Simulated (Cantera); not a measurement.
Feed: 1 mol CHF3, 8.7 mol H2, equilibrated at 10.5 Torr.

Equilibrium computed with Cantera from the NASA thermochemical tables; the gas is ideal and each condensed phase is pure. Candidate condensed phases: C, C6H6, C7H8, C8H18; 95 gas species. Kinetics and transport are ignored. All values below are at 3075 K.

Base state: H 0.642, HF 0.178, H2 0.148, C3 0.0118, F 0.00547, C 0.00453, C2H2 (acetylene) 0.00441, C2H 0.00366 (mole fractions); condensed: gas only.

### Question
What changes in the equilibrium state with this change: pressure from 10.5 Torr to 30.0 Torr?

### Answer
| species | before | after |
|---|---|---|
| H | 0.642 | 0.504 |
| H2 | 0.148 | 0.260 |
| HF | 0.178 | 0.202 |
| C2H2 (acetylene) | 0.00441 | 0.0129 |
| C3 | 0.0118 | 0.00879 |
| C4H2 | 5.50e-5 | 0.000267 |
| C2H2 (vinylidene) | 1.65e-5 | 4.81e-5 |

### Question
What changes in the equilibrium state with this change: pressure from 10.5 Torr to 4.43 Torr?

### Answer
| species | before | after |
|---|---|---|
| H | 0.642 | 0.724 |
| HF | 0.178 | 0.160 |
| H2 | 0.148 | 0.0791 |
| F | 0.00547 | 0.0103 |
| C3 | 0.0118 | 0.0117 |
| C4H2 | 5.50e-5 | 9.29e-6 |
| C2H2 (acetylene) | 0.00441 | 0.00133 |
